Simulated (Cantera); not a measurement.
An isothermal, constant-pressure homogeneous reactor starts with C₂H₆ : O₂ : N₂ = 0.023 : 0.0093 : 1 (molar parts), at 1525 K and 1.88 atm.

Computed with Cantera and GRI-Mech 3.0 (53 species, 325 reactions). GRI-Mech 3.0 stops at C3 and has no aromatics, soot or wall deposition, so with more carbon than oxygen in the feed, carbon stays in small species such as C2H2 where larger ones or solid carbon would form.

x: mole fraction; the columns are a selection and need not sum to one.

```tsv
t (s)	x C₂H₆	x O₂	x H	x H₂	x C₂H₄
2.00e-5	0.0206	0.00893	2.95e-5	0.000946	0.00105
6.19e-5	0.0148	0.00842	4.35e-5	0.00562	0.00578
0.000192	0.00360	…	7.09e-5	0.0173	0.0119
0.000593	0.000165	…	4.65e-5	0.0281	0.00603
0.00184	4.17e-5	…	2.10e-5	0.0318	0.00200
0.00568	1.40e-5	…	1.02e-5	0.0331	0.000556
0.0176	4.71e-6	…	5.14e-6	0.0334	0.000243
0.0545	2.09e-6	…	3.25e-6	0.0336	0.000205
0.169	1.59e-6	…	2.98e-6	0.0340	0.000205
0.522	1.22e-6	<1e-12	3.08e-6	0.0352	0.000212
1.62	6.94e-7	<1e-12	3.26e-6	0.0373	0.000225
5.00	3.52e-7	<1e-12	3.48e-6	0.0401	0.000238
```

Question: Fill in the missing entries.

Answer: 
- 0.000192, x O₂: 0.00604
- 0.000593, x O₂: 0.00225
- 0.00184, x O₂: 0.000934
- 0.00568, x O₂: 0.000385
- 0.0176, x O₂: 0.000122
- 0.0545, x O₂: 1.83e-5
- 0.169, x O₂: 1.87e-7
